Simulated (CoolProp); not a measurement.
The fluid at 293.15 K and 0.317 MPa (gas) is heated at constant pressure to 454.9 K. The same conditions are run with several fluids, on thermodynamics alone (safety and materials aside).

The numbers come from the reference Helmholtz-energy equation of state of each fluid (dimethyl ether: Wu 2011; CHF3 (R23): Penoncello 2003; methane: Setzmann 1991; R22: Kamei 1995; propylene: Lemmon 2013) in CoolProp.

Question: Rank dimethyl ether, CHF3 (R23), methane, R22, propylene by heat (kJ/kg), highest first.

Answer: methane (399), propylene (299), dimethyl ether (276), CHF3 (R23) (137), R22 (122)

```csv
fluid,final density (kg/m³)
dimethyl ether,3.92
CHF3 (R23),5.90
methane,1.35
R22,7.32
propylene,3.57
```
